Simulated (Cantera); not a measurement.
Feed: 1 mol CF4, 0.17 mol Si, held at 1750 °C and 0.308 Torr.

Cantera equilibrium calculation (NASA polynomials, part measured and part estimated; ideal gas, pure solids and liquids). Candidate condensed phases: C, Si, SiC; 23 gas species. The tables' values for SiF3 are old estimates; treat these amounts as uncertain. Gases not in the tables: C2F6 and larger saturated fluorocarbons. Rates play no part.

What is the equilibrium state?


- x(F): 0.338
- x(CF2): 0.320
- x(CF4): 0.233
- x(SiF4): 0.0990
- x(CF3): 0.00797
- x(CF): 0.00176
- x(SiF3): 3.35e-5
- x(C2F2): 3.00e-6
- x(C2F4): 1.68e-6
- n(C(graphite)): 0.0344 mol
- gas amount: 1.716 mol
- log10 activity of Si(l) (absent): -18.13
